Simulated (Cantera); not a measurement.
Standard-state values (1 bar) from the NASA 1993 polynomials, evaluated with Cantera. Values are per mole of reaction as written; species without (g) are pure solids or liquids, kept so even where they would boil at 1 bar.

Question: Between 1248 and 1698 K, where is each reaction favourable under standard conditions?
- Cl₂(g) + 2 Li(g) = 2 LiCl

Answer: 
- Cl₂(g) + 2 Li(g) = 2 LiCl: ΔG° is -700 kJ at 1248 K and -574 kJ at 1698 K; it stays negative (K > 1). ΔH° is -1041 kJ and ΔS° -275 J/K at 1698 K.
